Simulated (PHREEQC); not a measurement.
Na2SO4 is added in steps, without added water, to 1 kg of water holding 0.037 mol/kgw NH4HF2, 3.5e-05 mol/kgw H2SiF6 and 8.6e-05 mol/kgw H3BO3, at 20 °C. O2 is buffered at 0.21 atm. CO2 from the air is kept out. The run lets SiO2(a) precipitate or redissolve, and no other solid.

Base run: PHREEQC, ion-association model, phreeqc.dat. Each further column changes one thing. The table gives NaSO4- (mol/kgw).

```
Na2SO4 added (mol)      base  H3BO3 left out  diluted 2-fold with water  NH4HF2 from 0.037 to 0.0407 mol/kgw  no solid may form
------------------  --------  --------------  -------------------------  -----------------------------------  -----------------
0                          0               0                          0                                    0                  0
0.0074              0.000181        0.000181                   0.000216                             0.000176           0.000181
0.01295             0.000515        0.000515                   0.000598                             0.000502           0.000515
0.02035              0.00117         0.00117                    0.00132                              0.00114            0.00117
0.02775              0.00202         0.00202                    0.00225                              0.00198            0.00202
0.0333               0.00277         0.00277                    0.00305                              0.00272            0.00277
0.0407               0.00390         0.00390                    0.00426                              0.00384            0.00390
0.04625              0.00484         0.00484                    0.00525                              0.00477            0.00484
0.05365              0.00620         0.00620                    0.00668                              0.00612            0.00620
0.06105              0.00768         0.00768                    0.00822                              0.00758            0.00768
0.0666               0.00885         0.00885                    0.00944                              0.00874            0.00885
0.074                 0.0105          0.0105                     0.0112                               0.0104             0.0105
```

SiF6-2 is the database's only silicon fluoride. Real BF4- forms and hydrolyses slowly; the run takes it at equilibrium.
